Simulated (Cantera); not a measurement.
A Cantera script and what it prints.

```python
import numpy as np
import cantera as ct

gas_names = """
    H2O H2 NbO2
""".split()
cond_names = """
    NbO(s) NbO(L)
""".split()


# ... load() reads the species with a 1 bar reference pressure and builds the phases ...
species = {s.name: s for s in load("nasa_gas.yaml", gas_names) + load("nasa_condensed.yaml", cond_names)}
# Each term lists the table entries of one substance; the one whose range holds T is used.
reactions = {
    'H2O(g) + NbO = H2(g) + NbO2(g)':
        [(-1, ['H2O']), (-1, ['NbO(s)', 'NbO(L)']), (1, ['H2']), (1, ['NbO2'])],
}


def pick(names, T):
    return next(species[n] for n in names if species[n].thermo.min_temp <= T <= species[n].thermo.max_temp)


results = []
for label, terms in reactions.items():
    print(label)
    print("     T/K   dH/kJ  dS/(J/K)   dG/kJ   log10 K")
    for T in [300, 725, 925, 1125, 1325, 1525, 1725, 1925, 2125, 2325, 2525, 2725]:
        used = [(nu, pick(names, T)) for nu, names in terms]
        dH = sum(nu * s.thermo.h(T) for nu, s in used) / 1e6
        dS = sum(nu * s.thermo.s(T) for nu, s in used) / 1e3
        dG = dH - T * dS / 1e3
        logK = -dG * 1e6 / (ct.gas_constant * T * np.log(10))
        results.append((label, T, dH, dS, dG, logK, [s.name for _, s in used]))
        print(f"{T:8g} {dH:8.1f} {dS:8.1f} {dG:8.1f} {logK:8.2f}")
```

It prints:

```
H2O(g) + NbO = H2(g) + NbO2(g)
     T/K   dH/kJ  dS/(J/K)   dG/kJ   log10 K
     300    461.5    168.7    410.9   -71.54
     725    460.7    167.1    339.5   -24.46
     925    459.8    166.1    306.2   -17.29
    1125    458.3    164.7    273.1   -12.68
    1325    456.3    163.0    240.3    -9.47
    1525    453.7    161.2    207.9    -7.12
    1725    450.5    159.2    175.9    -5.33
    1925    446.9    157.2    144.2    -3.91
    2125    442.7    155.2    113.0    -2.78
    2325    352.8    114.5     86.6    -1.95
    2525    348.0    112.5     63.9    -1.32
    2725    343.2    110.7     41.6    -0.80
```

Cantera with NASA thermochemical tables; ideal gases at 1 bar, condensed phases pure. NbO: taken at fixed stoichiometry. Condensed species are held in their standard states even where they would react or evaporate.
